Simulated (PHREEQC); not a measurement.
LiOH is added in steps, without added water, to 1 kg of water holding 0.024 mol HCl, 0.00011 mol NaCl and 0.00083 mol MnSO4, at 25 °C. No oxygen is let in. CO2 from the air is kept out. Nothing may precipitate in this run.

Base run: PHREEQC, ion-association model, wateq4f.dat. Each further column changes one thing. The table gives pH.

| LiOH added (mol) | base | diluted 2-fold with water | MnSO4 from 0.00083 to 0.000166 mol/kgw | HCl replaced by CdCl2 at the same molality | solids may form |
|---|---|---|---|---|---|
| 0 | 1.68 | 1.97 | 1.68 | 5.69 | 1.68 |
| 0.0027 | 1.74 | 2.08 | 1.73 | 8.78 | 1.74 |
| 0.006075 | 1.81 | 2.28 | 1.80 | 9.21 | 1.81 |
| 0.008775 | 1.88 | 2.54 | 1.87 | 9.43 | 1.88 |
| 0.01215 | 1.99 | 9.93 | 1.98 | 9.67 | 1.99 |
| 0.01485 | 2.11 | 11.34 | 2.10 | 9.84 | 2.11 |
| 0.01823 | 2.31 | 11.70 | 2.30 | 10.07 | 2.31 |
| 0.02092 | 2.58 | 11.86 | 2.57 | 10.25 | 2.58 |
| 0.0243 | 10.13 | 12.00 | 10.34 | 10.50 | 9.33 |
| 0.027 | 11.30 | 12.08 | 11.38 | 10.70 | 11.06 |

In at least one series the solution becomes supersaturated in solids that the run did not let form, among them Pyrochroite.  Solids allowed in the column 'solids may form': Pyrochroite, Halite, Mirabilite.
